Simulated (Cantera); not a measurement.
What does this Cantera script print?

```python
import numpy as np
import cantera as ct

gas = ct.Solution("gri30.yaml")
gas.TPX = 500, 360000, {'C2H4': 1, 'O2': 3, 'N2': 12.9}
flame = ct.FreeFlame(gas, width=0.016)
flame.set_refine_criteria(ratio=3, slope=0.08, curve=0.16)
flame.transport_model = "mixture-averaged"
flame.solve(loglevel=0, auto=True)
z, T = flame.grid, flame.T
thick = (T[-1] - T[0]) / np.gradient(T, z).max()
show = ['C2H4', 'O2', 'NO', 'HO2', 'H2O2', 'C2H6']
print(f"laminar burning velocity  {flame.velocity[0] * 100:.3f} cm/s")
print(f"burnt temperature         {T[-1]:.1f} K")
print(f"thermal thickness         {thick * 1e3:.4f} mm")
print(f"grid points               {len(z)}")
z0 = z[flame.heat_release_rate.argmax()]
print(f"{'z/mm':>9s}{'T/K':>9s}{'u/(m/s)':>9s}" + "".join(f"{s:>11s}" for s in show))
rows = []
for k in (-3, -2, -1.5, -1, -0.5, -0.25, 0, 0.25, 0.5, 1, 2, 4, 8):
    zz = z0 + k * thick
    rows.append([k * thick, np.interp(zz, z, T), np.interp(zz, z, flame.velocity),
                 *(np.interp(zz, z, flame.X[gas.species_index(s)]) for s in show)])
    print(f"{rows[-1][0] * 1e3:9.3f}{rows[-1][1]:9.1f}{rows[-1][2]:9.3f}" + "".join(f"{x:11.3e}" for x in rows[-1][3:]))
```

It prints:

```
laminar burning velocity  123.051 cm/s
burnt temperature         2409.6 K
thermal thickness         0.0870 mm
grid points               140
     z/mm      T/K  u/(m/s)       C2H4         O2         NO        HO2       H2O2       C2H6
   -0.261    500.1    1.231  5.915e-02  1.775e-01  2.259e-11  1.112e-07  5.169e-08  1.913e-09
   -0.174    500.5    1.233  5.911e-02  1.773e-01  2.050e-10  9.906e-07  4.631e-07  2.432e-08
   -0.131    502.7    1.240  5.903e-02  1.770e-01  1.205e-09  5.661e-06  2.651e-06  1.949e-07
   -0.087    520.9    1.288  5.857e-02  1.753e-01  1.125e-08  4.699e-05  2.086e-05  2.525e-06
   -0.044    763.0    1.911  5.068e-02  1.558e-01  3.916e-07  6.659e-04  1.954e-04  8.599e-05
   -0.022   1176.7    2.990  3.181e-02  1.198e-01  1.980e-06  9.346e-04  2.263e-04  2.166e-04
    0.000   1605.9    4.139  9.483e-03  7.700e-02  5.415e-06  3.925e-04  1.423e-05  6.049e-05
    0.022   1845.1    4.775  9.421e-04  4.853e-02  1.140e-05  7.749e-05  1.016e-06  1.905e-06
    0.044   1936.6    4.997  3.515e-05  3.506e-02  1.775e-05  2.699e-05  6.738e-07  1.221e-08
    0.087   2023.0    5.177  2.579e-08  2.556e-02  2.640e-05  1.574e-05  5.281e-07  7.658e-13
    0.174   2120.7    5.384  9.043e-13  1.999e-02  3.772e-05  1.001e-05  3.760e-07  1.050e-17
    0.348   2217.2    5.593  2.034e-19  1.600e-02  5.442e-05  5.940e-06  2.611e-07  1.135e-24
    0.696   2297.7    5.765  2.751e-24  1.254e-02  7.950e-05  3.434e-06  1.853e-07  4.403e-28
```

Computed with Cantera and GRI-Mech 3.0 (53 species, 325 reactions). GRI-Mech 3.0 was tuned for natural gas; its chemistry of ethylene as a main component is partial and can be far from experiment. Burning velocities carry a grid error of a few per cent, more on coarse grids.
